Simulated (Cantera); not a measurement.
Input: 1 mol HMDSO, 0.11 mol O₃, a varied amount of N₂, at 0.000620 bar.

Cantera equilibrium calculation (NASA polynomials, part measured and part estimated; ideal gas, pure solids and liquids). Candidate condensed phases: C, C₆H₆, C₇H₈, C₈H₁₈, H₂O, Si, SiC, SiO₂, Si₂N₂O, Si₃N₄; 151 gas species. The feed counts by its element totals alone. N₂ is the only nitrogen source here; it is nearly inert below about 1500 K, so the nitride shown seldom forms there in practice. Mutual solubility and eutectic melting of coexisting phases are not modelled. Equilibrium is a limit: real reactors are often held back by kinetics, nucleation or transport.

Task: What condenses at these points (T in K, n(N₂) in mol): (1350, 6.9); (950, 12); (1650, 4.5); (1750, 9.3); (950, 17); (1050, 4.5); (1350, 9.3)?

Result: 
| T (K) | n(N₂) in mol | condensed phases | Si condensed (%) |
|---|---|---|---|
| 1350 | 6.9 | C + SiC + Si₂N₂O | 100.0 |
| 950 | 12 | C + SiO₂ + Si₂N₂O | 100.0 |
| 1650 | 4.5 | C + SiC | 99.8 |
| 1750 | 9.3 | C + SiC | 99.6 |
| 950 | 17 | C + Si₂N₂O | 100.0 |
| 1050 | 4.5 | C + Si₂N₂O | 100.0 |
| 1350 | 9.3 | C + SiC + Si₂N₂O | 100.0 |
